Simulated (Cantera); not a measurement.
Adiabatic ignition

An adiabatic, constant-volume homogeneous reactor starts with C2H4 : O2 : N2 = 1 : 5.45 : 20.5 (molar parts), equivalence ratio 0.55, at 1675 K and 500000 Pa.

Detailed kinetics in Cantera: GRI-Mech 3.0 (53 species, 325 reactions). GRI-Mech 3.0 was tuned for natural gas; its chemistry of ethylene as a main component is partial and can be far from experiment.

```csv
t (s),T (K),P (bar),x C2H4,x O2,x CO,x H2,x CH4,x CH2O
4.00e-6,1779,5.36,0.0244,0.186,0.00872,0.00486,0.000274,0.00167
1.26e-5,2834,8.67,<1e-12,0.0908,0.0205,0.00301,<1e-12,1.70e-10
4.00e-5,2915,8.87,<1e-12,0.0885,0.0157,0.00234,<1e-12,1.32e-10
0.000126,2903,8.83,<1e-12,0.0848,0.0154,0.00231,<1e-12,1.27e-10
0.000400,2888,8.77,<1e-12,0.0802,0.0151,0.00226,<1e-12,1.21e-10
0.00126,2883,8.76,<1e-12,0.0789,0.0150,0.00225,<1e-12,1.19e-10
0.00400,2883,8.76,<1e-12,0.0789,0.0150,0.00225,<1e-12,1.19e-10
0.0126,2883,8.76,<1e-12,0.0789,0.0150,0.00225,<1e-12,1.19e-10
0.0400,2883,8.76,<1e-12,0.0789,0.0150,0.00225,<1e-12,1.19e-10
0.126,2883,8.76,<1e-12,0.0789,0.0150,0.00225,<1e-12,1.19e-10
0.400,2883,8.76,<1e-12,0.0789,0.0150,0.00225,<1e-12,1.19e-10
1.26,2883,8.76,<1e-12,0.0789,0.0150,0.00225,<1e-12,1.19e-10
4.00,2883,8.76,<1e-12,0.0789,0.0150,0.00225,<1e-12,1.19e-10
```
x: mole fraction; the columns are a selection and need not sum to one.

| Property | Value |
|---|---|
| time of steepest temperature rise | 4.77 µs |
| temperature at 4.00 s | 2883 K |
| equilibrium temperature | 2883 K |
| x(C2H4) at 4.00 s | <1e-12 (gas-phase equilibrium <1e-12) |
| x(O2) at 4.00 s | 0.0789 (gas-phase equilibrium 0.0789) |
| x(CO) at 4.00 s | 0.0150 (gas-phase equilibrium 0.0150) |
